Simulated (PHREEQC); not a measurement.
**Spent oxide etchant (model solution)**

Dissolve 0.0014 mol NH4HF2 and 0.006 mol H2SiF6 per kg of water at 5 °C. Closed to the air; pH follows from the charge balance.

Computed with PHREEQC (ion-association model, wateq4f.dat).

Give the saturation index SI = log(IAP/K) of SiO2(a) (SiO2), Quartz (SiO2), before anything precipitates. Which could form?

SiO2(a) -1.22; Quartz +0.19. Supersaturated: Quartz. (pH 2.02.)

At this temperature some constants are extrapolated from 25 °C, and those without enthalpy data are left unchanged. SiF6-2 is the database's only silicon fluoride.
